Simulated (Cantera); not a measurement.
Input (Python, Cantera) and output of one run.

```python
import numpy as np
import cantera as ct

gas_names = """
    C CCL CCL2 CCL3 CCL4 C2 C2CL2 C2CL4 C2CL6 C3 C4 C5 CL CL2
""".split()
cond_names = """
    C(gr)
""".split()


# ... load() reads the species with a 1 bar reference pressure and builds the phases ...
atoms = {
    'CCl4': {'C': 1, 'CL': 4},
}
top_T = {'C(gr)': 4500}  # K; cautious upper limits of use, not melting points


# ... equilibrate(T, P, feed) seeds the gas with the atoms and calls Mixture.equilibrate('TP', solver="vcs", rtol=1e-11, max_steps=5000) ...
results = []
feed = {'CCl4': 1}  # mol
P = 6.3  # Pa
for T in [2623, 2673, 2723, 2773, 2823, 2873, 2923, 2973, 3023, 3073, 3123, 3173, 3223]:
    mix = equilibrate(T, P, feed)
    results.append((T, P, feed, dict(zip(mix.species_names, mix.species_moles))))
    x = sorted(zip(gas.X, gas.species_names), reverse=True)
    print(f"T = {T:g} K  P = {P:g} Pa  gas = {mix.phase_moles(0):.4g} mol")
    print("   x: " + "  ".join(f"{s} {v:.3e}" for v, s in x if v > 1e-05))
    print("   condensed (mol): " + ("  ".join(f"{mix.phase(i).name} {mix.phase_moles(i):.4g}"
          for i in range(1, mix.n_phases) if mix.phase_moles(i) > 1e-12) or "none"))
```

Output:

```
T = 2623 K  P = 6.3 Pa  gas = 4.287 mol
   x: CL 9.331e-01  C3 4.875e-02  C 1.323e-02  C2 4.598e-03  C5 2.417e-04  C4 4.854e-05
   condensed (mol): C(gr) 0.2709
T = 2673 K  P = 6.3 Pa  gas = 4.405 mol
   x: CL 9.081e-01  C3 6.341e-02  C 2.115e-02  C2 6.965e-03  C5 2.871e-04  C4 6.559e-05
   condensed (mol): none
T = 2723 K  P = 6.3 Pa  gas = 4.433 mol
   x: CL 9.022e-01  C3 5.923e-02  C 2.988e-02  C2 8.387e-03  C5 1.984e-04  C4 5.713e-05
   condensed (mol): none
T = 2773 K  P = 6.3 Pa  gas = 4.471 mol
   x: CL 8.947e-01  C3 5.394e-02  C 4.129e-02  C2 9.849e-03  C5 1.328e-04  C4 4.823e-05  CCL 1.009e-05
   condensed (mol): none
T = 2823 K  P = 6.3 Pa  gas = 4.518 mol
   x: CL 8.854e-01  C 5.574e-02  C3 4.752e-02  C2 1.122e-02  C5 8.484e-05  C4 3.904e-05  CCL 1.030e-05
   condensed (mol): none
T = 2873 K  P = 6.3 Pa  gas = 4.575 mol
   x: CL 8.742e-01  C 7.329e-02  C3 4.007e-02  C2 1.233e-02  C5 5.084e-05  C4 2.987e-05  CCL 1.032e-05
   condensed (mol): none
T = 2923 K  P = 6.3 Pa  gas = 4.643 mol
   x: CL 8.616e-01  C 9.349e-02  C3 3.192e-02  C2 1.296e-02  C5 2.794e-05  C4 2.122e-05  CCL 1.009e-05
   condensed (mol): none
T = 2973 K  P = 6.3 Pa  gas = 4.716 mol
   x: CL 8.482e-01  C 1.152e-01  C3 2.366e-02  C2 1.288e-02  C5 1.373e-05  C4 1.372e-05
   condensed (mol): none
T = 3023 K  P = 6.3 Pa  gas = 4.788 mol
   x: CL 8.354e-01  C 1.365e-01  C3 1.608e-02  C2 1.202e-02
   condensed (mol): none
T = 3073 K  P = 6.3 Pa  gas = 4.853 mol
   x: CL 8.243e-01  C 1.553e-01  C2 1.047e-02  C3 9.950e-03
   condensed (mol): none
T = 3123 K  P = 6.3 Pa  gas = 4.903 mol
   x: CL 8.159e-01  C 1.699e-01  C2 8.547e-03  C3 5.639e-03
   condensed (mol): none
T = 3173 K  P = 6.3 Pa  gas = 4.938 mol
   x: CL 8.101e-01  C 1.803e-01  C2 6.636e-03  C3 2.987e-03
   condensed (mol): none
T = 3223 K  P = 6.3 Pa  gas = 4.96 mol
   x: CL 8.064e-01  C 1.871e-01  C2 4.987e-03  C3 1.518e-03
   condensed (mol): none
```

These are equilibrium values from Cantera (NASA tables, ideal gas, pure condensed phases), not measurements of a reactor. The tables' values for CCl are old estimates; treat these amounts as uncertain.
